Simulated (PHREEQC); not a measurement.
PHREEQC input (ion-association model, phreeqc.dat):

```
SOLUTION 1
  temp 25
  units mmol/kgw
  pH 7 charge
  F 24.7
  N(-3) 3.5
  Si 1.9
END
```

Output (species under 1e-10 mol/kgw left out):

```
Initial solution 1.

-----------------------------Solution composition------------------------------

	Elements           Molality       Moles

	F                 2.470e-02   2.470e-02
	N(-3)             3.500e-03   3.500e-03
	Si                1.900e-03   1.900e-03

----------------------------Description of solution----------------------------

                                       pH  =   2.546      Charge balance
                                       pe  =   4.000
    Specific Conductance (µS/cm,  25°C)  = 1396
                        Density (g/cm³)  =   0.99737
                               Volume (L)  =   1.00324
                        Activity of water  =   1.000
                 Ionic strength (mol/kgw)  =   8.498e-03
                       Mass of water (kg)  =   1.000e+00
                 Total alkalinity (eq/kg)  =  -2.120e-02
                       Temperature (°C)  =  25.00
                  Electrical balance (eq)  =  -1.366e-16
 Percent error, 100*(Cat-|An|)/(Cat+|An|)  =  -0.00
                               Iterations  =   8
                                  Total H  = 1.110400e+02
                                  Total O  = 5.550622e+01

----------------------------Distribution of species----------------------------

                                               Log       Log       Log    mole V
   Species          Molality    Activity  Molality  Activity     Gamma  cm³/mol

   H+              3.098e-03   2.846e-03    -2.509    -2.546    -0.037      0.00
   H2O             5.551e+01   9.996e-01     1.744    -0.000     0.000     18.07
F             2.470e-02
   HF              1.039e-02   1.041e-02    -1.983    -1.982     0.001     12.50
   F-              2.691e-03   2.440e-03    -2.570    -2.613    -0.043     -1.26
   SiF6-2          1.900e-03   1.304e-03    -2.721    -2.885    -0.163     42.80
   HF2-            1.074e-04   9.752e-05    -3.969    -4.011    -0.042     22.12
N(-3)         3.500e-03
   NH4+            3.500e-03   3.165e-03    -2.456    -2.500    -0.044     18.01
   NH3             6.325e-10   6.338e-10    -9.199    -9.198     0.001     24.42
Si            1.900e-03
   SiF6-2          1.900e-03   1.304e-03    -2.721    -2.885    -0.163     42.80
   H4SiO4          6.201e-08   6.213e-08    -7.208    -7.207     0.001     52.08

------------------------------Saturation indices-------------------------------

  Phase               SI** log IAP   log K(298 K,   1 atm)

  Chalcedony       -3.66     -7.21   -3.55  SiO2
  H2(g)           -13.14    -16.24   -3.10  H2
  H2O(g)           -1.50     -0.00    1.50  H2O
  NH3(g)          -10.99     -9.20    1.80  NH3
  O2(g)           -57.00    -59.90   -2.89  O2
  Quartz           -3.23     -7.21   -3.98  SiO2
  SiO2(a)          -4.49     -7.21   -2.71  SiO2

**For a gas, SI = log10(fugacity). Fugacity = pressure * phi / 1 atm.
  For ideal gases, phi = 1.
```

No solid was allowed to form. SiF6-2 is the database's only silicon fluoride. Rows of some solids may be left out of the saturation table. The pe isn't typed and stays at its default of 4, so the indices of metals, sulfur and redox gases mean little. The printed conductance leaves out ions that have no diffusion coefficient in the database.
